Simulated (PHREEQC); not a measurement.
PHREEQC input (ion-association model, phreeqc.dat):

```
SOLUTION 1
  temp 25
  units mg/kgw
  pH 2.75
  pe 10.8
  Na 104
  K 331
  Ca 145
  Mg 0.0606
  Cl 40.7
  S(6) 1310 as SO4
  Ba 0.488
  Si 0.12 as SiO2
  Fe(3) 114
END
```

Output (species under 1e-12 mol/kgw left out):

```
Initial solution 1.

-----------------------------Solution composition------------------------------

	Elements           Molality       Moles

	Ba                3.553e-06   3.553e-06
	Ca                3.618e-03   3.618e-03
	Cl                1.148e-03   1.148e-03
	Fe(3)             2.041e-03   2.041e-03
	K                 8.465e-03   8.465e-03
	Mg                2.493e-06   2.493e-06
	Na                4.524e-03   4.524e-03
	S(6)              1.364e-02   1.364e-02
	Si                1.997e-06   1.997e-06

----------------------------Description of solution----------------------------

                                       pH  =   2.750
                                       pe  =  10.800
    Specific Conductance (µS/cm,  25°C)  = 2907
                        Density (g/cm³)  =   0.99885
                               Volume (L)  =   1.00321
                        Activity of water  =   0.999
                 Ionic strength (mol/kgw)  =   3.383e-02
                       Mass of water (kg)  =   1.000e+00
                 Total alkalinity (eq/kg)  =  -6.904e-03
                       Temperature (°C)  =  25.00
                  Electrical balance (eq)  =   7.601e-04
 Percent error, 100*(Cat-|An|)/(Cat+|An|)  =   1.76
                               Iterations  =  10
                                  Total H  = 1.110157e+02
                                  Total O  = 5.556100e+01

----------------------------Distribution of species----------------------------

                                               Log       Log       Log    mole V
   Species          Molality    Activity  Molality  Activity     Gamma  cm³/mol

   H+              2.045e-03   1.778e-03    -2.689    -2.750    -0.061      0.00
   OH-             6.799e-12   5.689e-12   -11.168   -11.245    -0.077     -3.93
   H2O             5.551e+01   9.995e-01     1.744    -0.000     0.000     18.07
Ba            3.553e-06
   BaSO4           1.933e-06   1.949e-06    -5.714    -5.710     0.003     (0)
   Ba+2            1.620e-06   8.174e-07    -5.791    -6.088    -0.297    -12.30
Ca            3.618e-03
   Ca+2            2.505e-03   1.307e-03    -2.601    -2.884    -0.283    -17.71
   CaSO4           1.097e-03   1.106e-03    -2.960    -2.956     0.003      7.50
   CaHSO4+         1.533e-05   1.292e-05    -4.815    -4.889    -0.074     (0)
Cl            1.148e-03
   Cl-             1.147e-03   9.617e-04    -2.941    -3.017    -0.076     18.22
   FeCl+2          1.435e-06   7.393e-07    -5.843    -6.131    -0.288     (0)
   FeCl2+          3.749e-09   3.176e-09    -8.426    -8.498    -0.072     (0)
Fe(3)         2.041e-03
   FeSO4+          1.567e-03   1.328e-03    -2.805    -2.877    -0.072     (0)
   FeOH+2          1.793e-04   9.237e-05    -3.746    -4.034    -0.288     (0)
   Fe(SO4)2-       1.638e-04   1.381e-04    -3.786    -3.860    -0.074     (0)
   Fe+3            8.967e-05   2.545e-05    -4.047    -4.594    -0.547     (0)
   Fe(OH)2+        2.023e-05   1.719e-05    -4.694    -4.765    -0.071     (0)
   FeHSO4+2        1.250e-05   6.322e-06    -4.903    -5.199    -0.296     (0)
   Fe2(OH)2+4      3.515e-06   2.296e-07    -5.454    -6.639    -1.185     (0)
   FeCl+2          1.435e-06   7.393e-07    -5.843    -6.131    -0.288     (0)
   Fe3(OH)4+5      5.857e-08   8.248e-10    -7.232    -9.084    -1.851     (0)
   FeCl2+          3.749e-09   3.176e-09    -8.426    -8.498    -0.072     (0)
   Fe(OH)3         1.235e-09   1.245e-09    -8.908    -8.905     0.003     (0)
K             8.465e-03
   K+              8.195e-03   6.865e-03    -2.086    -2.163    -0.077      9.14
   KSO4-           2.700e-04   2.294e-04    -3.569    -3.639    -0.071     34.25
Mg            2.493e-06
   Mg+2            1.570e-06   8.338e-07    -5.804    -6.079    -0.275    -21.40
   MgSO4           9.225e-07   9.297e-07    -6.035    -6.032     0.003      5.84
Na            4.524e-03
   Na+             4.419e-03   3.740e-03    -2.355    -2.427    -0.072     -1.26
   NaSO4-          1.049e-04   8.915e-05    -3.979    -4.050    -0.071     15.08
S(6)          1.364e-02
   SO4-2           9.264e-03   4.757e-03    -2.033    -2.323    -0.290     15.09
   FeSO4+          1.567e-03   1.328e-03    -2.805    -2.877    -0.072     (0)
   CaSO4           1.097e-03   1.106e-03    -2.960    -2.956     0.003      7.50
   HSO4-           9.753e-04   8.224e-04    -3.011    -3.085    -0.074     40.42
   KSO4-           2.700e-04   2.294e-04    -3.569    -3.639    -0.071     34.25
   Fe(SO4)2-       1.638e-04   1.381e-04    -3.786    -3.860    -0.074     (0)
   NaSO4-          1.049e-04   8.915e-05    -3.979    -4.050    -0.071     15.08
   CaHSO4+         1.533e-05   1.292e-05    -4.815    -4.889    -0.074     (0)
   FeHSO4+2        1.250e-05   6.322e-06    -4.903    -5.199    -0.296     (0)
   BaSO4           1.933e-06   1.949e-06    -5.714    -5.710     0.003     (0)
   MgSO4           9.225e-07   9.297e-07    -6.035    -6.032     0.003      5.84
Si            1.997e-06
   H4SiO4          1.997e-06   2.013e-06    -5.700    -5.696     0.003     52.08

------------------------------Saturation indices-------------------------------

  Phase               SI** log IAP   log K(298 K,   1 atm)

  Barite            1.43     -8.41   -9.84  BaSO4
  Chalcedony       -2.14     -5.70   -3.55  SiO2
  Chrysotile      -45.33    -13.13   32.20  Mg3Si2O5(OH)4
  Fe(OH)3(a)       -1.24      3.66    4.89  Fe(OH)3
  Goethite          4.66      3.66   -1.00  FeOOH
  Gypsum           -0.63     -5.21   -4.58  CaSO4:2H2O
  H2(g)           -27.15    -30.25   -3.10  H2
  H2O(g)           -1.50     -0.00    1.50  H2O
  Halite           -7.01     -5.44    1.57  NaCl
  Hematite         11.32      7.31   -4.01  Fe2O3
  Jarosite-K        5.12     -4.09   -9.21  KFe3(SO4)2(OH)6
  O2(g)           -28.99    -31.88   -2.89  O2
  Quartz           -1.72     -5.70   -3.98  SiO2
  Sepiolite       -34.01    -18.25   15.76  Mg2Si3O7.5OH:3H2O
  Sepiolite(d)    -36.91    -18.25   18.66  Mg2Si3O7.5OH:3H2O
  SiO2(a)          -2.98     -5.70   -2.71  SiO2
  Sylvite          -6.08     -5.18    0.90  KCl
  Talc            -45.92    -24.52   21.40  Mg3Si4O10(OH)2

**For a gas, SI = log10(fugacity). Fugacity = pressure * phi / 1 atm.
  For ideal gases, phi = 1.
```

This is a speciation only: nothing precipitates in the calculation. Saturation is exceeded, for instance for Barite, Jarosite-K; the values hold only as long as no solid forms. Rows of some solids may be left out of the saturation table. The printed conductance leaves out ions that have no diffusion coefficient in the database.
